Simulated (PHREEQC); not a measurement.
Part of a PHREEQC output (ion-association model, phreeqc.dat) (species under 1e-09 mol/kgw left out):

```
Initial solution 1.

-----------------------------Solution composition------------------------------

	Elements           Molality       Moles

	Ca                2.600e-01   2.600e-01
	Cl                5.200e-01   5.200e-01
	K                 3.900e-05   3.900e-05
	Na                2.400e-04   2.400e-04
	S(6)              1.200e-04   1.200e-04

----------------------------Description of solution----------------------------

                                       pH  =   6.861      Charge balance
                                       pe  =   4.000
    Specific Conductance (µS/cm,  20°C)  = 35568
                        Density (g/cm³)  =   1.02157
                               Volume (L)  =   1.00715
                        Activity of water  =   0.987
                 Ionic strength (mol/kgw)  =   7.801e-01
                       Mass of water (kg)  =   1.000e+00
                 Total alkalinity (eq/kg)  =  -5.287e-17
                       Temperature (°C)  =  20.00
                  Electrical balance (eq)  =   4.468e-17
 Percent error, 100*(Cat-|An|)/(Cat+|An|)  =   0.00
                               Iterations  =   6
                                  Total H  = 1.110124e+02
                                  Total O  = 5.550670e+01

----------------------------Distribution of species----------------------------

                                               Log       Log       Log    mole V
   Species          Molality    Activity  Molality  Activity     Gamma  cm³/mol

   H+              1.832e-07   1.377e-07    -6.737    -6.861    -0.124      0.00
   OH-             8.174e-08   4.904e-08    -7.088    -7.309    -0.222     -2.71
   H2O             5.551e+01   9.867e-01     1.744    -0.006     0.000     18.05
Ca            2.600e-01
   Ca+2            2.599e-01   6.508e-02    -0.585    -1.187    -0.601    -16.76
   CaSO4           7.406e-05   8.863e-05    -4.130    -4.052     0.078      7.30
   CaOH+           1.017e-07   7.736e-08    -6.993    -7.111    -0.119     (0)
Cl            5.200e-01
   Cl-             5.200e-01   3.247e-01    -0.284    -0.489    -0.205     18.66
K             3.900e-05
   K+              3.900e-05   2.403e-05    -4.409    -4.619    -0.210      9.56
   KSO4-           1.837e-09   1.230e-09    -8.736    -8.910    -0.174     34.73
Na            2.400e-04
   Na+             2.400e-04   1.735e-04    -3.620    -3.761    -0.141     -0.67
   NaSO4-          1.001e-08   6.700e-09    -8.000    -8.174    -0.174     21.81
S(6)          1.200e-04
   CaSO4           7.406e-05   8.863e-05    -4.130    -4.052     0.078      7.30
   SO4-2           4.593e-05   7.957e-06    -4.338    -5.099    -0.761     16.87
   NaSO4-          1.001e-08   6.700e-09    -8.000    -8.174    -0.174     21.81
   KSO4-           1.837e-09   1.230e-09    -8.736    -8.910    -0.174     34.73

------------------------------Saturation indices-------------------------------

  Phase               SI** log IAP   log K(293 K,   1 atm)

  Gypsum           -1.72     -6.30   -4.58  CaSO4:2H2O
  H2(g)           -21.76    -24.85   -3.09  H2
  H2O(g)           -1.64     -0.01    1.63  H2O
  Halite           -5.82     -4.25    1.57  NaCl
  O2(g)           -41.48    -44.33   -2.85  O2
  Sylvite          -5.98     -5.11    0.87  KCl

**For a gas, SI = log10(fugacity). Fugacity = pressure * phi / 1 atm.
  For ideal gases, phi = 1.
```

Task: What share of the S does its main species hold, and what mean charge does dissolved S carry?

Result: CaSO4 holds 62 % of the S; over all its species the charge per S is -0.77.

This is a speciation only: nothing precipitates in the calculation. Caution: at this ionic strength the ion-association model is outside its range; a Pitzer model would be the better tool where its parameters exist. Species that the database lacks are ignored. Rows of some solids may be left out of the saturation table. The pe isn't typed and stays at its default of 4, so the indices of metals, sulfur and redox gases mean little.
